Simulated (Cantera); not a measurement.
A closed system holds: 1 mol Si, 3.9 mol HBr, 0.29 mol H₂, equilibrated at 6.98 Torr.

Method: chemical equilibrium by Gibbs-energy minimisation in Cantera with the NASA 1993 tables (ideal gas, pure condensed phases). Candidate condensed phases: Br₂, Si; 19 gas species. The numbers say what is thermodynamically allowed, not how fast it happens.

Which condensed phases are stable at each of these points (T (°C)): 375, 475, 575, 675, 775, 875, 975?


| T (°C) | condensed phases | Si condensed (%) |
|---|---|---|
| 375 | Si(s) | 2.0 |
| 475 | Si(s) | 2.3 |
| 575 | Si(s) | 3.2 |
| 675 | Si(s) | 5.1 |
| 775 | Si(s) | 6.4 |
| 875 | Si(s) | 1.9 |
| 975 | gas only | 0.0 |

From 375 °C to 875 °C the condensed part is Si(s). At 975 °C nothing is condensed.
